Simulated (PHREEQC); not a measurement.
PHREEQC input (Pitzer model, pitzer.dat):

```
SOLUTION 1
  temp 25
  units mol/kgw
  pH 7 charge
  Cl 2.3
END
```

Output (species under 1e-10 mol/kgw left out):

```
Initial solution 1.

-----------------------------Solution composition------------------------------

	Elements           Molality       Moles

	Cl                2.300e+00   2.300e+00

----------------------------Description of solution----------------------------

                                       pH  =  -0.681      Charge balance
                                       pe  =   4.000
    Specific Conductance (µS/cm,  25°C)  = 496611
                        Density (g/cm³)  =   1.03468
                               Volume (L)  =   1.04753
                        Activity of water  =   0.903
                 Ionic strength (mol/kgw)  =   2.300e+00
                       Mass of water (kg)  =   1.000e+00
                 Total alkalinity (eq/kg)  =  -2.300e+00
                       Temperature (°C)  =  25.00
                  Electrical balance (eq)  =   1.099e-14
 Percent error, 100*(Cat-|An|)/(Cat+|An|)  =   0.00
                               Iterations  =  15
                         Gamma iterations  =   4
                      Osmotic coefficient  =   1.23457
                         Density of water  =   0.99704
                                  Total H  = 1.133124e+02
                                  Total O  = 5.550622e+01

----------------------------Distribution of species----------------------------

                                                    MacInnes  MacInnes
                                MacInnes       Log       Log       Log    mole V
   Species          Molality    Activity  Molality  Activity     Gamma  cm³/mol

   H+              2.300e+00   4.797e+00     0.362     0.681     0.319      0.00
   H2O             5.551e+01   9.027e-01     1.744    -0.044     0.000     18.07
Cl            2.300e+00
   Cl-             2.300e+00   1.313e+00     0.362     0.118    -0.243     19.38

------------------------------Saturation indices-------------------------------

  Phase               SI** log IAP   log K(298 K,   1 atm)

  H2O(g)           -1.55     -0.04    1.50  H2O

**For a gas, SI = log10(fugacity). Fugacity = pressure * phi / 1 atm.
  For ideal gases, phi = 1.
```

No solid was allowed to form. Complexes and solids missing from the database can't appear. In brines, pH and single-ion activities rest on the MacInnes convention. Rows of some solids may be left out of the saturation table. The pe isn't typed and stays at its default of 4, so the indices of metals, sulfur and redox gases mean little.
